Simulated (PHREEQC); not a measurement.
## Brine

Dissolve 0.86 mol H2SO4, 0.14 mol Na2SO4 and 1 mol NaCl per kg of water at 25 °C. Closed to the air; pH follows from the charge balance.

Model: Pitzer model, pitzer.dat, run in PHREEQC.

Question: Give the saturation index SI = log(IAP/K) of Thenardite (Na2SO4), Halite (NaCl), Mirabilite (Na2SO4:10H2O), before anything precipitates. Which could form?

Answer: Thenardite -2.03; Halite -1.77; Mirabilite -1.44. All of them are undersaturated. (pH -0.13.)

In brines, pH and single-ion activities rest on the MacInnes convention.
